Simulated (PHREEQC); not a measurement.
Part of a PHREEQC output (ion-association model, phreeqc.dat) (species under 1e-09 mol/kgw left out):

```
Initial solution 1.

-----------------------------Solution composition------------------------------

	Elements           Molality       Moles

	Cl                2.900e-01   2.900e-01
	Cu(2)             1.800e-03   1.800e-03
	K                 2.900e-01   2.900e-01
	S(6)              2.350e-03   2.350e-03

----------------------------Description of solution----------------------------

                                       pH  =   3.098      Charge balance
                                       pe  =   4.000
    Specific Conductance (µS/cm,  55°C)  = 58045
                        Density (g/cm³)  =   0.99908
                               Volume (L)  =   1.02291
                        Activity of water  =   0.990
                 Ionic strength (mol/kgw)  =   2.950e-01
                       Mass of water (kg)  =   1.000e+00
                 Total alkalinity (eq/kg)  =  -1.100e-03
                       Temperature (°C)  =  55.00
                  Electrical balance (eq)  =   4.077e-17
 Percent error, 100*(Cat-|An|)/(Cat+|An|)  =   0.00
                               Iterations  =   6
                                  Total H  = 1.110135e+02
                                  Total O  = 5.551562e+01

----------------------------Distribution of species----------------------------

                                               Log       Log       Log    mole V
   Species          Molality    Activity  Molality  Activity     Gamma  cm³/mol

   H+              1.031e-03   7.977e-04    -2.987    -3.098    -0.112      0.00
   H2O             5.551e+01   9.901e-01     1.744    -0.004     0.000     18.28
Cl            2.900e-01
   Cl-             2.891e-01   1.946e-01    -0.539    -0.711    -0.172     18.76
   CuCl+           7.650e-04   5.171e-04    -3.116    -3.286    -0.170     -3.86
   CuCl2           6.778e-05   7.255e-05    -4.169    -4.139     0.030     55.31
   CuCl3-          1.201e-07   8.118e-08    -6.920    -7.091    -0.170     (0)
Cu(2)         1.800e-03
   Cu+2            9.486e-04   2.599e-04    -3.023    -3.585    -0.562    -26.00
   CuCl+           7.650e-04   5.171e-04    -3.116    -3.286    -0.170     -3.86
   CuCl2           6.778e-05   7.255e-05    -4.169    -4.139     0.030     55.31
   CuSO4           1.852e-05   1.982e-05    -4.732    -4.703     0.030     15.70
   CuCl3-          1.201e-07   8.118e-08    -6.920    -7.091    -0.170     (0)
   CuOH+           4.772e-09   3.226e-09    -8.321    -8.491    -0.170     (0)
K             2.900e-01
   K+              2.890e-01   1.931e-01    -0.539    -0.714    -0.175     10.12
   KSO4-           9.505e-04   6.755e-04    -3.022    -3.170    -0.148     34.94
S(6)          2.350e-03
   SO4-2           1.312e-03   3.094e-04    -2.882    -3.509    -0.628     18.63
   KSO4-           9.505e-04   6.755e-04    -3.022    -3.170    -0.148     34.94
   HSO4-           6.870e-05   4.951e-05    -4.163    -4.305    -0.142     41.93
   CuSO4           1.852e-05   1.982e-05    -4.732    -4.703     0.030     15.70

------------------------------Saturation indices-------------------------------

  Phase               SI** log IAP   log K(328 K,   1 atm)

  H2(g)           -14.33    -17.46   -3.14  H2
  H2O(g)           -0.81     -0.00    0.81  H2O
  O2(g)           -45.62    -48.66   -3.05  O2
  Sylvite          -2.46     -1.43    1.04  KCl

**For a gas, SI = log10(fugacity). Fugacity = pressure * phi / 1 atm.
  For ideal gases, phi = 1.
```

Question: What share of the Cu does its main species hold, and what mean charge does dissolved Cu carry?

Answer: Cu+2 holds 53 % of the Cu; over all its species the charge per Cu is 1.48.

Precipitation was switched off in this run. At this temperature some constants are extrapolated from 25 °C, and those without enthalpy data are left unchanged. Rows of some solids may be left out of the saturation table. The pe isn't typed and stays at its default of 4, so the indices of metals, sulfur and redox gases mean little. Solids whose constants lack an enthalpy keep their 25 °C log K in the table.
